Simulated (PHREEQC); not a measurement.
A made-up water analysis in mmol/kgw, 25 °C, pH 2.48, pe 11.2:

```
constituent  mmol/kgw
-----------  --------
Na              0.746
K                4.29
Ca               3.17
Mg               7.95
Cl               3.67
S(6)             15.7
Sr              0.166
```

Valence states are taken as typed.

Model: ion-association model, phreeqc.dat, run in PHREEQC.

```tsv
quantity	before	after
ionic strength (mol/kgw)	0.0417	0.0759
SO4-2 (mol/kgw)	0.00984	0.0186
Mg+2 (mol/kgw)	0.00509	0.00903
MgSO4 (mol/kgw)	0.00286	0.00687
Ca+2 (mol/kgw)	0.00222	0.00403
SI of Gypsum (CaSO4:2H2O)	-0.70	-0.31
SI of Halite (NaCl)	-7.30	-6.75
```

### Question
Which change was made?
A. temperature from 25 to 70 °C at the same typed pH
B. all concentrations times 2 at the same typed pH
C. Ca from 3.17 to 9.51 mmol/kgw

### Answer
B, all concentrations times 2 at the same typed pH

No solid was allowed to form. Some of these states are supersaturated (in Celestite, for instance).
